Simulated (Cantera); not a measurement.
Charge: 1 mol CF₄, 0.25 mol F₂, 0.083 mol H₂, at 2450 °C and 10000 Pa.

These are equilibrium values from Cantera (NASA tables, ideal gas, pure condensed phases), not measurements of a reactor. Candidate condensed phases: C, C₆H₆, C₇H₈, C₈H₁₈; 95 gas species. Gases not in the tables: C₂F₆ and larger saturated fluorocarbons. Equilibrium is a limit: real reactors are often held back by kinetics, nucleation or transport.

Base state: F 0.642, CF₂ 0.251, HF 0.0510, CF₄ 0.0371, CF₃ 0.0107, CF 0.00883, C₂F₂ 1.33e-5, F₂ 1.28e-5 (mole fractions); condensed: gas only.

**Question.** What changes in the equilibrium state with this change: CF₄ replaced by CH₃Cl?

**Answer.** 
```json
[
 {"species": "HCl", "before": "0", "after": "0.312"},
 {"species": "H₂", "before": "3.08e-9", "after": "0.301"},
 {"species": "HF", "before": "0.0510", "after": "0.194"},
 {"species": "F", "before": "0.642", "after": "0.000247"},
 {"species": "Cl", "before": "0", "after": "0.0772"},
 {"species": "CF₄", "before": "0.0371", "after": "<1e-9"},
 {"species": "CF₃", "before": "0.0107", "after": "<1e-9"},
 {"species": "CF₂", "before": "0.251", "after": "1.65e-7"},
 {"species": "H", "before": "1.09e-5", "after": "0.107"},
 {"species": "C₂H₂ (acetylene)", "before": "<1e-9", "after": "0.00770"},
 {"species": "C₂H", "before": "1.56e-9", "after": "0.000304"},
 {"species": "C₂HCl", "before": "0", "after": "0.000127"},
 {"species": "C(graphite), mol", "before": "0", "after": "0.956"}
]
```
